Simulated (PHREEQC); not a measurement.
PHREEQC input (ion-association model, wateq4f.dat):

```
SOLUTION 1
  temp 55
  units mmol/kgw
  pH 7 charge
  Se(4) 7.2
  Na 14.4
END
```

Output (species under 1e-08 mol/kgw left out):

```
Initial solution 1.

-----------------------------Solution composition------------------------------

	Elements           Molality       Moles

	Na                1.440e-02   1.440e-02
	Se(4)             7.200e-03   7.200e-03

----------------------------Description of solution----------------------------

                                       pH  =   9.612      Charge balance
                                       pe  =   4.000
                        Activity of water  =   1.000
                 Ionic strength (mol/kgw)  =   2.126e-02
                       Mass of water (kg)  =   1.000e+00
                 Total alkalinity (eq/kg)  =  -8.244e-14
                       Temperature (°C)  =  55.00
                  Electrical balance (eq)  =  -1.351e-12
 Percent error, 100*(Cat-|An|)/(Cat+|An|)  =  -0.00
                               Iterations  =   7
                                  Total H  = 1.110131e+02
                                  Total O  = 5.552815e+01

----------------------------Distribution of species----------------------------

                                               Log       Log       Log    mole V
   Species          Molality    Activity  Molality  Activity     Gamma  cm³/mol

   OH-             3.377e-04   2.892e-04    -3.472    -3.539    -0.067     (0)
   H2O             5.551e+01   9.996e-01     1.744    -0.000     0.000     18.28
Na            1.440e-02
   Na+             1.440e-02   1.242e-02    -1.842    -1.906    -0.064     (0)
Se(4)         7.200e-03
   SeO3-2          6.862e-03   3.761e-03    -2.164    -2.425    -0.261     (0)
   HSeO3-          3.377e-04   2.905e-04    -3.472    -3.537    -0.065     (0)

------------------------------Saturation indices-------------------------------

  Phase               SI** log IAP   log K(328 K,   1 atm)

  H2(g)           -27.22    -30.49   -3.27  H2
  H2O(g)           -0.80     -0.00    0.80  H2O
  O2(g)           -19.55    -22.60   -3.05  O2
  SeO2            -13.27    -21.65   -8.38  SeO2

**For a gas, SI = log10(fugacity). Fugacity = pressure * phi / 1 atm.
  For ideal gases, phi = 1.
```

Precipitation was switched off in this run. Species that the database lacks are ignored. At this temperature some constants are extrapolated from 25 °C, and those without enthalpy data are left unchanged. Rows of some solids may be left out of the saturation table. The pe isn't typed and stays at its default of 4, so the indices of metals, sulfur and redox gases mean little. Solids whose constants lack an enthalpy keep their 25 °C log K in the table.
